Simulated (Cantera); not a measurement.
## Adiabatic ignition

An adiabatic, constant-volume homogeneous reactor starts with C2H4 : O2 : N2 = 1 : 3.66 : 13.8 (molar parts), at 1750 K and 750 Torr.

Model: GRI-Mech 3.0 (53 species, 325 reactions), integrated in Cantera. GRI-Mech 3.0 was tuned for natural gas; its chemistry of ethylene as a main component is partial and can be far from experiment.

```csv
t (s),T (K),P (bar),x C2H4,x O2,x HO2,x C2H6,x C2H,x CH3
6.00e-6,1750,1.000,0.0539,0.198,3.57e-5,3.79e-9,1.17e-9,3.30e-5
2.28e-5,2759,1.70,<1e-12,0.0542,8.38e-6,<1e-12,<1e-12,<1e-12
8.68e-5,2960,1.80,<1e-12,0.0510,1.29e-5,<1e-12,<1e-12,<1e-12
0.000330,2982,1.80,<1e-12,0.0464,1.30e-5,<1e-12,<1e-12,<1e-12
0.00126,2976,1.80,<1e-12,0.0442,1.25e-5,<1e-12,<1e-12,<1e-12
0.00478,2976,1.80,<1e-12,0.0441,1.25e-5,<1e-12,<1e-12,<1e-12
0.0182,2976,1.80,<1e-12,0.0441,1.25e-5,<1e-12,<1e-12,<1e-12
0.0691,2976,1.80,<1e-12,0.0441,1.25e-5,<1e-12,<1e-12,<1e-12
0.263,2976,1.80,<1e-12,0.0441,1.25e-5,<1e-12,<1e-12,<1e-12
1.00,2976,1.80,<1e-12,0.0441,1.25e-5,<1e-12,<1e-12,<1e-12
```
x: mole fraction; the columns are a selection and need not sum to one.

```
Quantity                                                            Result
---------------------------------  ---------------------------------------
time of steepest temperature rise                                  14.7 µs
temperature at 1.00 s                                               2976 K
equilibrium temperature                                             2976 K
x(C2H4) at 1.00 s                    <1e-12 (gas-phase equilibrium <1e-12)
x(O2) at 1.00 s                      0.0441 (gas-phase equilibrium 0.0441)
x(HO2) at 1.00 s                   1.25e-5 (gas-phase equilibrium 1.25e-5)
```
